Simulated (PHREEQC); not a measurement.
Consider water at 75 °C with 0.018 mol CaCl2, 0.00053 mol NaF and 0.0004 mol MgSO4 per kg of water. Closed to the air; pH follows from the charge balance.

Model: ion-association model, wateq4f.dat, run in PHREEQC.

```tsv
quantity	before	after
pH	6.48	6.47
Mg+2 (mol/kgw)	0.000380	0.000384
SO4-2 (mol/kgw)	0.000203	0.000189
MgSO4 (mol/kgw)	9.77e-6	7.19e-6
NaSO4- (mol/kgw)	2.91e-7	2.38e-7
SI of Brucite (Mg(OH)2)	-4.80	-4.88
SI of Epsomite (MgSO4:7H2O)	-6.01	-6.14
```

### Question
Name the change that produced these shifts.
A) NaF replaced by NaHS at the same molality
B) CaCl2 left out
C) CaCl2 from 0.018 to 0.027 mol/kgw
D) 0.0017 mol/kgw CO2 added

### Answer
C, CaCl2 from 0.018 to 0.027 mol/kgw

Precipitation was switched off in this run. Some of these states are supersaturated (in Fluorite, for instance). Constants without temperature data keep their 25 °C values here.
